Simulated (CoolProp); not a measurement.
The fluid at 446.14 K and 4.51 MPa flows at 0.13 m/s in a round tube of 100 mm bore and 45 µm roughness, fully developed (64/Re and Nu = 3.66 if laminar; Colebrook and Gnielinski if turbulent). The same conditions are run with several fluids, on thermodynamics alone (safety and materials aside).

Model: reference Helmholtz-energy equation of state of each fluid (R22: Kamei 1995; ethane: Bücker 2006; R407C: Lemmon 2003; CHF3 (R23): Penoncello 2003; methane: Setzmann 1991), in CoolProp. Blends and air are pseudo-pure fits.

Task: Rank R22, ethane, R407C, CHF3 (R23), methane by Reynolds number, highest first.

Result: R22 (77900), R407C (77000), CHF3 (R23) (53600), ethane (35500), methane (15900)

```json
[
 {"fluid": "R22", "Darcy friction factor": "0.0209", "pressure drop (Pa/m)": "0.224", "heat-transfer coefficient (W/(m² K))": "45.1", "mass flow (kg/h)": "467"},
 {"fluid": "ethane", "Darcy friction factor": "0.0239", "pressure drop (Pa/m)": "0.0807", "heat-transfer coefficient (W/(m² K))": "42.6", "mass flow (kg/h)": "147"},
 {"fluid": "R407C", "Darcy friction factor": "0.0209", "pressure drop (Pa/m)": "0.222", "heat-transfer coefficient (W/(m² K))": "54.3", "mass flow (kg/h)": "462"},
 {"fluid": "CHF3 (R23)", "Darcy friction factor": "0.0221", "pressure drop (Pa/m)": "0.172", "heat-transfer coefficient (W/(m² K))": "35.4", "mass flow (kg/h)": "337"},
 {"fluid": "methane", "Darcy friction factor": "0.0283", "pressure drop (Pa/m)": "0.0469", "heat-transfer coefficient (W/(m² K))": "27.3", "mass flow (kg/h)": "72.2"}
]
```

Transport values come from each fluid's own correlations; those of R22 are estimates that may be off by 10 % or more.
